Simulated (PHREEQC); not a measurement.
PHREEQC input (ion-association model, wateq4f.dat):

```
SOLUTION 1
  temp 25
  units mol/kgw
  pH 7 charge
  C(4) 0.012
  Na 0.024
  S(6) 7.8e-05
  Mg 7.8e-05
END
```

Output:

```
Initial solution 1.

-----------------------------Solution composition------------------------------

	Elements           Molality       Moles

	C(4)              1.200e-02   1.200e-02
	Mg                7.800e-05   7.800e-05
	Na                2.400e-02   2.400e-02
	S(6)              7.800e-05   7.800e-05

----------------------------Description of solution----------------------------

                                       pH  =  10.998      Charge balance
                                       pe  =   4.000
                        Activity of water  =   0.999
                 Ionic strength (mol/kgw)  =   3.104e-02
                       Mass of water (kg)  =   1.000e+00
                 Total alkalinity (eq/kg)  =   2.400e-02
                       Total CO2 (mol/kg)  =   1.200e-02
                       Temperature (°C)  =  25.00
                  Electrical balance (eq)  =  -2.245e-13
 Percent error, 100*(Cat-|An|)/(Cat+|An|)  =  -0.00
                               Iterations  =  10
                                  Total H  = 1.110148e+02
                                  Total O  = 5.554372e+01

----------------------------Distribution of species----------------------------

                                               Log       Log       Log    mole V
   Species          Molality    Activity  Molality  Activity     Gamma  cm³/mol

   OH-             1.184e-03   9.970e-04    -2.927    -3.001    -0.075     (0)
   H+              1.150e-11   1.003e-11   -10.939   -10.998    -0.059      0.00
   H2O             5.551e+01   9.994e-01     1.744    -0.000     0.000     18.07
C(4)          1.200e-02
   CO3-2           8.837e-03   4.704e-03    -2.054    -2.328    -0.274     (0)
   NaCO3-          1.923e-03   1.642e-03    -2.716    -2.785    -0.068     (0)
   HCO3-           1.178e-03   1.006e-03    -2.929    -2.997    -0.068     (0)
   MgCO3           5.152e-05   5.189e-05    -4.288    -4.285     0.003     (0)
   NaHCO3          1.054e-05   1.061e-05    -4.977    -4.974     0.003     (0)
   MgHCO3+         1.611e-07   1.362e-07    -6.793    -6.866    -0.073     (0)
   CO2             2.256e-08   2.272e-08    -7.647    -7.644     0.003     (0)
H(0)          1.416e-33
   H2              7.078e-34   7.129e-34   -33.150   -33.147     0.003     (0)
Mg            7.800e-05
   MgCO3           5.152e-05   5.189e-05    -4.288    -4.285     0.003     (0)
   Mg+2            2.135e-05   1.156e-05    -4.671    -4.937    -0.266     (0)
   MgOH+           4.859e-06   4.181e-06    -5.313    -5.379    -0.065     (0)
   MgHCO3+         1.611e-07   1.362e-07    -6.793    -6.866    -0.073     (0)
   MgSO4           1.040e-07   1.047e-07    -6.983    -6.980     0.003     (0)
Na            2.400e-02
   Na+             2.206e-02   1.875e-02    -1.656    -1.727    -0.071     (0)
   NaCO3-          1.923e-03   1.642e-03    -2.716    -2.785    -0.068     (0)
   NaHCO3          1.054e-05   1.061e-05    -4.977    -4.974     0.003     (0)
   NaSO4-          4.252e-06   3.632e-06    -5.371    -5.440    -0.068     (0)
O(0)          1.627e-26
   O2              8.135e-27   8.193e-27   -26.090   -26.087     0.003     (0)
S(6)          7.800e-05
   SO4-2           7.364e-05   3.865e-05    -4.133    -4.413    -0.280     (0)
   NaSO4-          4.252e-06   3.632e-06    -5.371    -5.440    -0.068     (0)
   MgSO4           1.040e-07   1.047e-07    -6.983    -6.980     0.003     (0)
   HSO4-           4.443e-14   3.771e-14   -13.352   -13.424    -0.071     (0)

------------------------------Saturation indices-------------------------------

  Phase               SI** log IAP   log K(298 K,   1 atm)

  Brucite           0.22     17.06   16.84  Mg(OH)2
  CO2(g)           -6.18     -7.64   -1.47  CO2
  Epsomite         -7.21     -9.35   -2.14  MgSO4:7H2O
  H2(g)           -30.00    -33.15   -3.15  H2
  H2O(g)           -1.51     -0.00    1.51  H2O
  Magnesite         0.76     -7.26   -8.03  MgCO3
  Mirabilite       -6.76     -7.87   -1.11  Na2SO4:10H2O
  Nahcolite        -4.18     -4.72   -0.55  NaHCO3
  Natron           -4.47     -5.78   -1.31  Na2CO3:10H2O
  O2(g)           -23.19    -26.09   -2.89  O2
  Thenardite       -7.69     -7.87   -0.18  Na2SO4
  Thermonatrite    -5.91     -5.78    0.12  Na2CO3:H2O
  Trona            -9.71    -10.51   -0.80  NaHCO3:Na2CO3:2H2O

**For a gas, SI = log10(fugacity). Fugacity = pressure * phi / 1 atm.
  For ideal gases, phi = 1.
```

Precipitation was switched off in this run. The solution is supersaturated, for example in Brucite, Magnesite (slow to form), so a real one may precipitate; this is no full list. Rows of some solids may be left out of the saturation table. The pe isn't typed and stays at its default of 4, so the indices of metals, sulfur and redox gases mean little.
